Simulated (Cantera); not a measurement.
A Cantera script and what it prints.

```python
import numpy as np
import cantera as ct

gas_names = """
    O2 H2O
""".split()
cond_names = """
    Fe(c) FeO(s) Fe2O3(s) Fe3O4(s)
""".split()


# ... load() reads the species with a 1 bar reference pressure and builds the phases ...
species = {s.name: s for s in load("nasa_gas.yaml", gas_names) + load("nasa_condensed.yaml", cond_names)}
T = 1525
g = {n: (s.thermo.h(T) - T * s.thermo.s(T)) / (ct.gas_constant * T * np.log(10)) for n, s in species.items()}
valid = cond_names  # the entries whose range holds T


def stable(la, lb):
    # potentials (over RT ln 10) of the two non-metals from log10 p(O2) and log10 p(H2O) in bar
    mu = {}
    mu["O"] = (g["O2"] + la) / 2
    mu["H"] = (g["H2O"] + lb - 1 * mu["O"]) / 2
    cost = {}
    for n in valid:
        c = species[n].composition
        cost[n] = (g[n] - sum(c.get(e, 0) * m for e, m in mu.items())) / c["Fe"]
    return min(cost, key=cost.get)


results = []
for lb in [0, -1.1, -2.2, -3.3, -4.4, -5.5, -6.6, -7.7, -8.8, -9.9, -11]:
    row = [stable(la, lb) for la in [-27, -25.5, -24, -22.5, -21, -19.5, -18, -16.5, -15, -13.5, -12, -10.5, -9, -7.5, -6, -4.5, -3, -1.5, 0]]
    results.append(row)
    print(f"{lb:6.1f}  " + " ".join(f"{valid.index(n):x}" for n in row))
print("key: " + ", ".join(f"{i:x} {n}" for i, n in enumerate(valid)))
```

Result:

```
   0.0  0 0 0 0 0 0 0 0 0 0 0 1 1 3 3 3 3 2 2
  -1.1  0 0 0 0 0 0 0 0 0 0 0 1 1 3 3 3 3 2 2
  -2.2  0 0 0 0 0 0 0 0 0 0 0 1 1 3 3 3 3 2 2
  -3.3  0 0 0 0 0 0 0 0 0 0 0 1 1 3 3 3 3 2 2
  -4.4  0 0 0 0 0 0 0 0 0 0 0 1 1 3 3 3 3 2 2
  -5.5  0 0 0 0 0 0 0 0 0 0 0 1 1 3 3 3 3 2 2
  -6.6  0 0 0 0 0 0 0 0 0 0 0 1 1 3 3 3 3 2 2
  -7.7  0 0 0 0 0 0 0 0 0 0 0 1 1 3 3 3 3 2 2
  -8.8  0 0 0 0 0 0 0 0 0 0 0 1 1 3 3 3 3 2 2
  -9.9  0 0 0 0 0 0 0 0 0 0 0 1 1 3 3 3 3 2 2
 -11.0  0 0 0 0 0 0 0 0 0 0 0 1 1 3 3 3 3 2 2
key: 0 Fe(c), 1 FeO(s), 2 Fe2O3(s), 3 Fe3O4(s)
```

Cantera with NASA thermochemical tables; ideal gases at 1 bar, condensed phases pure. FeO: taken at fixed stoichiometry. Part of the grid cannot be reached: there another gas would pass 10 bar, or a non-metal would condense.
